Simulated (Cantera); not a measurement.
**Silicon carbide growth: (CH3)2SiCl2 + C3H8 + H2**

Charge: 1 mol (CH3)2SiCl2, a varied amount of C3H8, 950 mol H2, equilibrated at 120 Pa.

Equilibrium computed with Cantera from the NASA thermochemical tables; the gas is ideal and each condensed phase is pure. Candidate condensed phases: C, C6H6, C7H8, C8H18, Si, SiC; 109 gas species. The feed counts by its element totals alone. The tables' values for SiCl3 are old estimates. The numbers say what is thermodynamically allowed, not how fast it happens.

Stable condensed phases:

```
T in K \ n(C3H8) in mol
         0.0036 0.0077  0.017  0.036  0.077   0.17   0.36
   2348       A      A      A      A      A      A      A
   2298       A      A      A      A      A      A      A
   2248       A      A      A      A      A      A      A
   2198       A      A      A      A      A      A      A
   2148       A      A      A      A      A      A      A
   2098       A      A      A      A      A      A      B
   2048       A      A      B      B      B      B      B
   1998       B      B      B      B      B      B      B
   1948       C      C      C      C      C      C      C
   1898       C      C      C      C      C      C      C
   1848       C      C      C      C      C      C      C
   1798       C      C      C      C      C      C      C
   1748       C      C      C      C      C      C      C
   1698       C      C      C      C      C      C      C
```

A: gas only; B: C; C: C + SiC.
